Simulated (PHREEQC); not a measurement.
Part of a PHREEQC output (ion-association model, wateq4f.dat) (species under 1e-09 mol/kgw left out):

```
Initial solution 1.

-----------------------------Solution composition------------------------------

	Elements           Molality       Moles

	B                 1.700e-04   1.700e-04
	F                 7.260e-03   7.260e-03
	N(-3)             1.100e-03   1.100e-03
	Si                7.300e-04   7.300e-04

----------------------------Description of solution----------------------------

                                       pH  =   3.006      Charge balance
                                       pe  =   4.000
                        Activity of water  =   1.000
                 Ionic strength (mol/kgw)  =   2.451e-03
                       Mass of water (kg)  =   1.000e+00
                 Total alkalinity (eq/kg)  =  -6.160e-03
                       Temperature (°C)  =  57.00
                  Electrical balance (eq)  =   3.270e-12
 Percent error, 100*(Cat-|An|)/(Cat+|An|)  =   0.00
                               Iterations  =  15
                                  Total H  = 1.110236e+02
                                  Total O  = 5.550823e+01

----------------------------Distribution of species----------------------------

                                               Log       Log       Log    mole V
   Species          Molality    Activity  Molality  Activity     Gamma  cm³/mol

   H+              1.040e-03   9.853e-04    -2.983    -3.006    -0.023      0.00
   H2O             5.551e+01   9.999e-01     1.744    -0.000     0.000     18.30
B             1.700e-04
   H3BO3           1.021e-04   1.022e-04    -3.991    -3.991     0.000     (0)
   BF4-            4.786e-05   4.510e-05    -4.320    -4.346    -0.026     (0)
   BF2(OH)2-       1.075e-05   1.013e-05    -4.969    -4.995    -0.026     (0)
   BF3OH-          9.206e-06   8.675e-06    -5.036    -5.062    -0.026     (0)
   BF(OH)3-        7.858e-08   7.405e-08    -7.105    -7.130    -0.026     (0)
F             7.260e-03
   HF              3.658e-03   3.660e-03    -2.437    -2.436     0.000     (0)
   F-              1.426e-03   1.345e-03    -2.846    -2.871    -0.025     (0)
   SiF6-2          3.114e-04   2.478e-04    -3.507    -3.606    -0.099     (0)
   BF4-            4.786e-05   4.510e-05    -4.320    -4.346    -0.026     (0)
   HF2-            2.290e-05   2.160e-05    -4.640    -4.666    -0.025     (0)
   BF2(OH)2-       1.075e-05   1.013e-05    -4.969    -4.995    -0.026     (0)
   H2F2            1.029e-05   1.030e-05    -4.988    -4.987     0.000     (0)
   BF3OH-          9.206e-06   8.675e-06    -5.036    -5.062    -0.026     (0)
   BF(OH)3-        7.858e-08   7.405e-08    -7.105    -7.130    -0.026     (0)
N(-3)         1.100e-03
   NH4+            1.100e-03   1.038e-03    -2.959    -2.984    -0.025     (0)
   NH3             4.582e-09   4.582e-09    -8.339    -8.339     0.000     (0)
Si            7.300e-04
   H4SiO4          4.186e-04   4.188e-04    -3.378    -3.378     0.000     (0)
   SiF6-2          3.114e-04   2.478e-04    -3.507    -3.606    -0.099     (0)

------------------------------Saturation indices-------------------------------

  Phase               SI** log IAP   log K(330 K,   1 atm)

  Chalcedony       -0.16     -3.38   -3.22  SiO2
  Cristobalite     -0.18     -3.38   -3.20  SiO2
  H2(g)           -14.01    -17.29   -3.27  H2
  H2O(g)           -0.76     -0.00    0.76  H2O
  NH3(g)           -9.53     -8.34    1.19  NH3
  O2(g)           -45.42    -48.48   -3.06  O2
  Quartz            0.18     -3.38   -3.55  SiO2
  Silicagel        -0.68     -3.38   -2.70  SiO2
  SiO2(a)          -0.90     -3.38   -2.47  SiO2

**For a gas, SI = log10(fugacity). Fugacity = pressure * phi / 1 atm.
  For ideal gases, phi = 1.
```

Problem. What share of the F does its main species hold, and what mean charge does dissolved F carry?

Solution. HF holds 50 % of the F; over all its species the charge per F is -0.29.

Precipitation was switched off in this run. Examples of supersaturated solids here: Quartz (slow to form). Others may be too. Complexes and solids missing from the database can't appear. Constants without temperature data keep their 25 °C values here. SiF6-2 is the database's only silicon fluoride. Real BF4- forms and hydrolyses slowly; the run takes it at equilibrium. Rows of some solids may be left out of the saturation table. The pe isn't typed and stays at its default of 4, so the indices of metals, sulfur and redox gases mean little. Solids whose constants lack an enthalpy keep their 25 °C log K in the table.
